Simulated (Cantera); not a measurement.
Charge: 1 mol acetone, 0.013 mol NH₃, 2.4 mol N₂, at 2348 K and 35.0 mbar.

Cantera equilibrium calculation (NASA polynomials, part measured and part estimated; ideal gas, pure solids and liquids). The feed counts by its element totals alone. Equilibrium is a limit: real reactors are often held back by kinetics, nucleation or transport.

| species | before | after |
|---|---|---|
| N₂ | 0.356 | 0.318 |
| H₂ | 0.426 | 0.305 |
| H | 0.0431 | 0.183 |
| HCN | 0.0184 | 0.0368 |
| CO | 0.152 | 0.141 |
| C₂ | 1.02e-7 | 3.28e-5 |
| C₃ | 1.14e-6 | 0.000341 |
| C | 5.13e-7 | 7.93e-5 |
| C₂H | 1.20e-5 | 0.000519 |
| CN | 8.56e-5 | 0.00170 |
| C₄H₂ | 5.22e-6 | 8.32e-5 |
| C(graphite), mol | 1.84 | 1.56 |
Gas species are given as mole fractions.

**Question.** What was changed between the two runs?
A. temperature from 2348 K to 798 K
B. pressure from 35.0 mbar to 1 atm
C. acetone replaced by CH₃OH
D. temperature from 2348 K to 2723.15 K

**Answer.** D, temperature from 2348 K to 2723.15 K
